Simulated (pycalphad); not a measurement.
CALPHAD calculation (pycalphad, COST 507 light-alloy database (1999)), 1 atm. The data set is of 1999 and partly superseded. Amounts are mole fractions of atoms.

**Question.** Give the equilibrium state of Mg-1.11Cu-0.7Si (at.%) at 450 K.

**Answer.** 
```
T = 450.00 K, P = 101325 Pa, N = 1 mol of atoms
G = -16249 J/mol, H = 3137 J/mol, S = 43.08 J/(mol K)  (SER reference)
chemical potentials (J/mol): Mg -15553, Cu -43532, Si -70589
phase             fraction      x(Mg)      x(Cu)      x(Si)
HCP_A3              0.9457     1.0000   1.74e-06   1.07e-11
CUMG2               0.0333     0.6667     0.3333       none
MG2SI               0.0210     0.6667       none     0.3333
```

**Question.** Give the equilibrium state of Mg-1.11Cu-0.7Si (at.%) at 900 K.

**Answer.** liquid, fraction 0.608, with 1.8 Cu, 1.2 Si at.%; hcp, fraction 0.392, with 0.01 Cu, <0.01 Si at.%.

Database names, with the compositions (at.%) that they take in these runs: MG2SI: Mg 67 Si 33; CUMG2: Mg 67 Cu 33. HCP_A3 is hcp. An entry "none" or "no" means that the model of the phase leaves that element out.
